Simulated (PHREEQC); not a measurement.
# Nickel, zinc or cadmium bath: an equilibrium model

Consider water at 20 °C with 9.1 mmol/kgw CdSO4, 26 mmol/kgw KCl and 19 mmol/kgw NiCl2. Closed to the air; pH follows from the charge balance.

All values are PHREEQC results (ion-association model, wateq4f.dat), not measurements.

Q: Give the saturation index SI = log(IAP/K) of CdOHCl (CdOHCl), Morenosite (NiSO4:7H2O), Cd(OH)2 (Cd(OH)2), before anything precipitates. Which could form?

A: CdOHCl -2.08; Morenosite -2.49; Cd(OH)2 -4.85. All of them are undersaturated. (pH 5.90.)

A positive SI says that a solid can form, not how fast.
